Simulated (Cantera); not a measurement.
Standard-state values (1 bar) from the NASA 1993 polynomials, evaluated with Cantera. Values are per mole of reaction as written; species without (g) are pure solids or liquids, kept so even where they would boil at 1 bar. TiO: taken at fixed stoichiometry.

TiOCl2(g) → TiO + 2 Cl(g)

```csv
T (K),ΔH° (kJ),ΔS° (J/K),ΔG° (kJ),log10 K
400,246.8,47.9,227.6,-29.73
500,248.3,51.3,222.7,-23.26
600,249.9,54.3,217.4,-18.93
700,251.7,57.0,211.8,-15.81
800,253.6,59.5,206.0,-13.45
900,…,…,…,…
1000,257.7,64.1,193.6,-10.11
1100,…,…,…,…
1200,…,…,…,…
```

Problem. Fill in the missing entries.

Solution. 
- 900, ΔH° (kJ): 255.6
- 900, ΔS° (J/K): 61.9
- 900, ΔG° (kJ): 199.9
- 900, log10 K: -11.60
- 1100, ΔH° (kJ): 260.0
- 1100, ΔS° (J/K): 66.3
- 1100, ΔG° (kJ): 187.1
- 1100, log10 K: -8.88
- 1200, ΔH° (kJ): 262.4
- 1200, ΔS° (J/K): 68.3
- 1200, ΔG° (kJ): 180.4
- 1200, log10 K: -7.85
